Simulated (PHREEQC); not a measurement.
NaOH is added in steps, without added water, to 1 kg of water holding 0.1 mol/kgw HF, 0.0013 mol/kgw H2SiF6 and 0.00036 mol/kgw H3PO4, at 20 °C. Oxygen is held at 0.21 atm. CO2 from the air is kept out. The run lets SiO2(a) precipitate or redissolve, and no other solid.

Base run: PHREEQC, ion-association model, phreeqc.dat. Each further column changes one thing. The table gives pH.

```
NaOH added (mol)   base  H2SiF6 left out  temperature from 20 to 80 °C  0.055 mol/kgw HCl added  no solid may form
----------------  -----  ---------------  ----------------------------  -----------------------  -----------------
0                  1.97             2.03                          2.16                        ?               1.97
0.0075             2.14             2.20                          2.44                     1.35               2.14
0.015              2.31             2.37                          2.69                     1.41               2.31
0.03               2.63             2.68                          3.08                     1.57               2.63
0.0375             2.77             2.82                          3.24                     1.66               2.77
0.045              2.91             2.96                          3.38                     1.78               2.91
0.0525             3.04                ?                          3.53                     1.92               3.04
0.0675             3.33             3.39                          3.83                     2.23               3.33
0.075              3.49             3.56                          3.99                     2.39               3.49
0.0825             3.68                ?                          4.19                     2.54               3.68
0.09               3.93             4.05                             ?                     2.68               3.93
0.105              5.99            11.66                          5.56                     2.96               5.99
0.1125            11.45            12.11                          9.90                     3.10              11.45
0.12              12.03            12.32                         10.46                     3.24              12.03
```

Q: Complete the blanks.

A: 
- 0, 0.055 mol/kgw HCl added: 1.29
- 0.0525, H2SiF6 left out: 3.09
- 0.0825, H2SiF6 left out: 3.76
- 0.09, temperature from 20 to 80 °C: 4.44

SiF6-2 is the database's only silicon fluoride.  Constants without temperature data keep their 25 °C values here. Solids allowed in the column '0.055 mol/kgw HCl added': SiO2(a), Halite.
